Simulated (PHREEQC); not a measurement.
Part of a PHREEQC output (ion-association model, wateq4f.dat) (species under 1e-09 mol/kgw left out):

```
Initial solution 1.

-----------------------------Solution composition------------------------------

	Elements           Molality       Moles

	Cl                9.600e-04   9.600e-04
	Cu(2)             4.800e-04   4.800e-04
	F                 3.300e-05   3.300e-05
	Fe(2)             1.000e-02   1.000e-02
	Na                3.300e-05   3.300e-05
	S(6)              1.000e-02   1.000e-02

----------------------------Description of solution----------------------------

                                       pH  =   5.523      Charge balance
                                       pe  =   4.000
                        Activity of water  =   1.000
                 Ionic strength (mol/kgw)  =   2.857e-02
                       Mass of water (kg)  =   1.000e+00
                 Total alkalinity (eq/kg)  =   3.553e-14
                       Temperature (°C)  =  40.00
                  Electrical balance (eq)  =   4.945e-14
 Percent error, 100*(Cat-|An|)/(Cat+|An|)  =   0.00
                               Iterations  =   9
                                  Total H  = 1.110124e+02
                                  Total O  = 5.554622e+01

----------------------------Distribution of species----------------------------

                                               Log       Log       Log    mole V
   Species          Molality    Activity  Molality  Activity     Gamma  cm³/mol

   H+              3.435e-06   2.999e-06    -5.464    -5.523    -0.059      0.00
   OH-             1.132e-08   9.544e-09    -7.946    -8.020    -0.074     (0)
   H2O             5.551e+01   9.997e-01     1.744    -0.000     0.000     18.16
Cl            9.600e-04
   Cl-             9.542e-04   8.053e-04    -3.020    -3.094    -0.074     (0)
   FeCl+           4.895e-06   4.174e-06    -5.310    -5.379    -0.069     (0)
   CuCl+           9.272e-07   7.848e-07    -6.033    -6.105    -0.072     (0)
Cu(2)         4.800e-04
   Cu+2            3.314e-04   1.799e-04    -3.480    -3.745    -0.265     (0)
   CuSO4           1.439e-04   1.448e-04    -3.842    -3.839     0.003     (0)
   Cu2(OH)2+2      1.253e-06   6.496e-07    -5.902    -6.187    -0.285     (0)
   CuCl+           9.272e-07   7.848e-07    -6.033    -6.105    -0.072     (0)
   CuOH+           7.084e-07   5.997e-07    -6.150    -6.222    -0.072     (0)
   Cu(OH)2         4.148e-07   4.176e-07    -6.382    -6.379     0.003     (0)
   CuF+            1.170e-07   9.928e-08    -6.932    -7.003    -0.071     (0)
F             3.300e-05
   F-              3.155e-05   2.660e-05    -4.501    -4.575    -0.074     (0)
   FeF+            1.177e-06   9.987e-07    -5.929    -6.001    -0.071     (0)
   HF              1.570e-07   1.580e-07    -6.804    -6.801     0.003     (0)
   CuF+            1.170e-07   9.928e-08    -6.932    -7.003    -0.071     (0)
Fe(2)         1.000e-02
   Fe+2            6.916e-03   3.754e-03    -2.160    -2.425    -0.265     (0)
   FeSO4           3.077e-03   3.097e-03    -2.512    -2.509     0.003     (0)
   FeCl+           4.895e-06   4.174e-06    -5.310    -5.379    -0.069     (0)
   FeOH+           1.349e-06   1.150e-06    -5.870    -5.939    -0.069     (0)
   FeF+            1.177e-06   9.987e-07    -5.929    -6.001    -0.071     (0)
   FeHSO4+         7.832e-08   6.646e-08    -7.106    -7.177    -0.071     (0)
Na            3.300e-05
   Na+             3.237e-05   2.753e-05    -4.490    -4.560    -0.070     (0)
   NaSO4-          6.313e-07   5.397e-07    -6.200    -6.268    -0.068     (0)
S(6)          1.000e-02
   SO4-2           6.777e-03   3.573e-03    -2.169    -2.447    -0.278     (0)
   FeSO4           3.077e-03   3.097e-03    -2.512    -2.509     0.003     (0)
   CuSO4           1.439e-04   1.448e-04    -3.842    -3.839     0.003     (0)
   HSO4-           1.733e-06   1.472e-06    -5.761    -5.832    -0.071     (0)
   NaSO4-          6.313e-07   5.397e-07    -6.200    -6.268    -0.068     (0)
   FeHSO4+         7.832e-08   6.646e-08    -7.106    -7.177    -0.071     (0)

------------------------------Saturation indices-------------------------------

  Phase               SI** log IAP   log K(313 K,   1 atm)

  Antlerite         0.12      8.41    8.29  Cu3(OH)4SO4
  Atacamite        -0.70      5.98    6.68  Cu2(OH)3Cl
  Brochantite       0.37     15.71   15.34  Cu4(OH)6SO4
  Chalcanthite     -3.60     -6.19   -2.59  CuSO4:5H2O
  Cu(OH)2          -0.80      7.30    8.10  Cu(OH)2
  CuF2            -11.81    -12.90   -1.09  CuF2
  CuF2:2H2O        -8.22    -12.90   -4.68  CuF2:2H2O
  CuOCuSO4         -9.17      1.11   10.28  CuO:CuSO4
  CuSO4            -8.57     -6.19    2.37  CuSO4
  H2(g)           -19.05    -22.26   -3.21  H2
  H2O(g)           -1.14     -0.00    1.14  H2O
  Halite           -9.27     -7.65    1.61  NaCl
  Langite           0.31     15.71   15.40  Cu4(OH)6SO4:H2O
  Melanothallite  -13.23     -9.93    3.30  CuCl2
  Melanterite      -2.83     -4.87   -2.05  FeSO4:7H2O
  Mirabilite      -11.12    -11.57   -0.45  Na2SO4:10H2O
  O2(g)           -40.27    -43.26   -2.98  O2
  Tenorite          0.22      7.30    7.08  CuO
  Thenardite      -11.37    -11.57   -0.20  Na2SO4

**For a gas, SI = log10(fugacity). Fugacity = pressure * phi / 1 atm.
  For ideal gases, phi = 1.
```

What share of the S does its main species hold, and what mean charge does dissolved S carry?

SO4-2 holds 68 % of the S; over all its species the charge per S is -1.36.

Precipitation was switched off in this run. Saturation is exceeded, for instance for Tenorite (slow to form); the values hold only as long as no solid forms. Away from 25 °C the constants follow the database's enthalpies or fits; those with neither stay at their 25 °C values. Fluoro complexes past AlF4- and FeF3 are missing from the database. Rows of some solids may be left out of the saturation table. The pe isn't typed and stays at its default of 4, so the indices of metals, sulfur and redox gases mean little. Solids whose constants lack an enthalpy keep their 25 °C log K in the table.
